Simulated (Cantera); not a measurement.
A closed system holds: 1 mol HMDSO, a varied amount of N2O, 2.5 mol H2, at 5.80 Pa.

These are equilibrium values from Cantera (NASA tables, ideal gas, pure condensed phases), not measurements of a reactor. Candidate condensed phases: C, C6H6, C7H8, C8H18, H2O, Si, SiC, SiO2, Si2N2O, Si3N4; 151 gas species. The feed counts by its element totals alone. Mutual solubility and eutectic melting of coexisting phases are not modelled. The tables hold silica as quartz up to 1696 K and as liquid above; real silica turns to tridymite and cristobalite and melts near 1996 K. The numbers say what is thermodynamically allowed, not how fast it happens.

Stable condensed phases, one row left out:

```
T in °C \ n(N2O) in mol
         0.53 0.75    1  1.5  2.1  2.9    4  5.7  7.9   11   16   22   31
   1552     A    A    A    A    A    A    B    B    C    C    D    D    D
   1477     A    A    A    A    A    A    B    B    C    D    D    D    D
   1402     A    A    A    A    A    A    B    B    D    D    D    D    D
   1327     A    A    A    A    A    A    B    B    D    D    D    D    D
   1252     A    A    A    A    A    A    B    B    D    D    D    D    D
   1177     A    A    A    A    A    A    B    B    D    D    D    D    D
   1102     A    A    A    A    A    A    E    E    F    D    D    D    D
   1027     A    A    A    A    A    A    E    E    F    D    D    D    D
    952     A    G    G    G    H    H    H    H    F    D    D    D    D
    802     I    I    J    H    H    H    H    H    F    D    D    D    D
    727     I    I    J    J    J    J    J    J    K    D    D    D    D
    652     I    I    J    J    J    J    K    K    K    D    D    D    D
    577     I    J    J    J    J    J    K    K    K    D    D    D    D
```

A: C + SiC; B: SiC; C: gas only; D: SiO2; E: SiC + Si2N2O; F: SiO2 + Si2N2O; G: C + SiC + Si2N2O; H: C + Si2N2O; I: C + SiC + SiO2 + Si2N2O; J: C + SiO2 + Si2N2O; K: C + SiO2.

Question: Give the row for 877 °C.

Answer: 0.53: C + SiC + Si2N2O; 0.75: C + SiC + Si2N2O; 1: C + SiC + Si2N2O; 1.5: C + Si2N2O; 2.1: C + Si2N2O; 2.9: C + Si2N2O; 4: C + Si2N2O; 5.7: C + Si2N2O; 7.9: SiO2 + Si2N2O; 11: SiO2; 16: SiO2; 22: SiO2; 31: SiO2.
